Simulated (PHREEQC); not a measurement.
Part of a PHREEQC output (ion-association model, phreeqc.dat) (species under 1e-09 mol/kgw left out):

```
Initial solution 1.

-----------------------------Solution composition------------------------------

	Elements           Molality       Moles

	Cl                1.500e-02   1.500e-02
	F                 9.800e-02   9.800e-02
	K                 1.500e-02   1.500e-02

----------------------------Description of solution----------------------------

                                       pH  =   2.053      Charge balance
                                       pe  =   4.000
    Specific Conductance (µS/cm,  25°C)  = 5563
                        Density (g/cm³)  =   0.99860
                               Volume (L)  =   1.00449
                        Activity of water  =   0.998
                 Ionic strength (mol/kgw)  =   2.505e-02
                       Mass of water (kg)  =   1.000e+00
                 Total alkalinity (eq/kg)  =  -9.800e-02
                       Temperature (°C)  =  25.00
                  Electrical balance (eq)  =   2.779e-12
 Percent error, 100*(Cat-|An|)/(Cat+|An|)  =   0.00
                               Iterations  =   8
                                  Total H  = 1.111104e+02
                                  Total O  = 5.550622e+01

----------------------------Distribution of species----------------------------

                                               Log       Log       Log    mole V
   Species          Molality    Activity  Molality  Activity     Gamma  cm³/mol

   H+              1.005e-02   8.859e-03    -1.998    -2.053    -0.055      0.00
   H2O             5.551e+01   9.977e-01     1.744    -0.001     0.000     18.07
Cl            1.500e-02
   Cl-             1.500e-02   1.284e-02    -1.824    -1.891    -0.067     18.19
F             9.800e-02
   HF              8.546e-02   8.596e-02    -1.068    -1.066     0.003     12.50
   F-              7.572e-03   6.470e-03    -2.121    -2.189    -0.068     -1.20
   HF2-            2.483e-03   2.134e-03    -2.605    -2.671    -0.066     22.18
K             1.500e-02
   K+              1.500e-02   1.283e-02    -1.824    -1.892    -0.068      9.12

------------------------------Saturation indices-------------------------------

  Phase               SI** log IAP   log K(298 K,   1 atm)

  H2(g)           -12.15    -15.26   -3.10  H2
  H2O(g)           -1.50     -0.00    1.50  H2O
  O2(g)           -58.98    -61.87   -2.89  O2
  Sylvite          -4.68     -3.78    0.90  KCl

**For a gas, SI = log10(fugacity). Fugacity = pressure * phi / 1 atm.
  For ideal gases, phi = 1.
```

Problem. What share of the F does its main species hold, and what mean charge does dissolved F carry?

Solution. HF holds 87 % of the F; over all its species the charge per F is -0.10.

Precipitation was switched off in this run. Rows of some solids may be left out of the saturation table. The pe isn't typed and stays at its default of 4, so the indices of metals, sulfur and redox gases mean little. The printed conductance leaves out ions that have no diffusion coefficient in the database.
